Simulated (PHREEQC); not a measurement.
Model water analysis in mg/L, 65 °C, pH 5.67, pe 9.4: Na 0.0993; K 0.0368; Ca 0.0893; Mg 0.00672; Cl 0.0348; S(6) as SO4 0.066; Alkalinity as HCO3 0.503; Cd 0.000257; Li 0.000847; B 6.94e-05; Ba 0.00101.

Na is adjusted to close the charge balance.
Valence states are taken as typed.

The numbers come from PHREEQC with the ion-association model, phreeqc.dat.

```csv
quantity,before,after
ionic strength (mol/kgw),1.60e-5,1.70e-5
CO2 (mol/kgw),4.36e-5,7.11e-5
HCO3- (mol/kgw),1.03e-5,1.14e-5
CaHCO3+ (mol/kgw),3.91e-10,4.31e-10
HSO4- (mol/kgw),3.79e-10,5.60e-10
CO3-2 (mol/kgw),3.60e-10,2.68e-10
SI of Barite (BaSO4),-4.75,-4.76
SI of Otavite (CdCO3),-6.00,-6.13
```

Q: Which change was made?
A) pH from 5.67 to 5.97 at the same alkalinity
B) temperature from 65 to 60 °C at the same typed pH
C) pH from 5.67 to 5.5 at the same alkalinity

A: C, pH from 5.67 to 5.5 at the same alkalinity

Precipitation was switched off in this run. Away from 25 °C the constants follow the database's enthalpies or fits; those with neither stay at their 25 °C values.
